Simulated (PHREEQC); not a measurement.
PHREEQC input (ion-association model, wateq4f.dat):

```
SOLUTION 1
  temp 80
  units mol/kgw
  pH 7 charge
  S(-2) 0.16
  Na 0.233
END
```

Output (species under 1e-10 mol/kgw left out):

```
Initial solution 1.

-----------------------------Solution composition------------------------------

	Elements           Molality       Moles

	Na                2.330e-01   2.330e-01
	S(-2)             1.600e-01   1.600e-01

----------------------------Description of solution----------------------------

                                       pH  =  10.760      Charge balance
                                       pe  =   4.000
                        Activity of water  =   0.993
                 Ionic strength (mol/kgw)  =   2.846e-01
                       Mass of water (kg)  =   1.000e+00
                 Total alkalinity (eq/kg)  =   2.330e-01
                       Temperature (°C)  =  80.00
                  Electrical balance (eq)  =  -3.512e-12
 Percent error, 100*(Cat-|An|)/(Cat+|An|)  =  -0.00
                               Iterations  =   8
                                  Total H  = 1.111423e+02
                                  Total O  = 5.552767e+01

----------------------------Distribution of species----------------------------

                                               Log       Log       Log    mole V
   Species          Molality    Activity  Molality  Activity     Gamma  cm³/mol

   OH-             2.145e-02   1.395e-02    -1.669    -1.855    -0.187     (0)
   H2O             5.551e+01   9.930e-01     1.744    -0.003     0.000     18.54
Na            2.330e-01
   Na+             2.330e-01   1.628e-01    -0.633    -0.788    -0.156     (0)
S(-2)         1.600e-01
   HS-             1.084e-01   7.054e-02    -0.965    -1.152    -0.187     (0)
   S-2             5.155e-02   1.179e-02    -1.288    -1.928    -0.641     (0)
   H2S             3.993e-06   4.264e-06    -5.399    -5.370     0.028     (0)

------------------------------Saturation indices-------------------------------

  Phase               SI** log IAP   log K(353 K,   1 atm)

  H2(g)           -29.52    -32.87   -3.35  H2
  H2O(g)           -0.31     -0.00    0.31  H2O
  H2S(g)           -3.85     -5.37   -1.52  H2S
  O2(g)            -8.55    -11.66   -3.11  O2
  Sulfur           20.20      6.07  -14.12  S

**For a gas, SI = log10(fugacity). Fugacity = pressure * phi / 1 atm.
  For ideal gases, phi = 1.
```

Precipitation was switched off in this run. With this much S-2 the pH rests on the database's HS-/S-2 constant; if that pK is higher, the solution is more alkaline. Constants without temperature data keep their 25 °C values here. The database's pK near 12.9 for HS-/S-2 is now thought far too low, so its S-2 is overstated. The polysulfide entries of wateq4f.dat were taken out for this run. Rows of some solids may be left out of the saturation table. The pe isn't typed and stays at its default of 4, so the indices of metals, sulfur and redox gases mean little. Solids whose constants lack an enthalpy keep their 25 °C log K in the table.
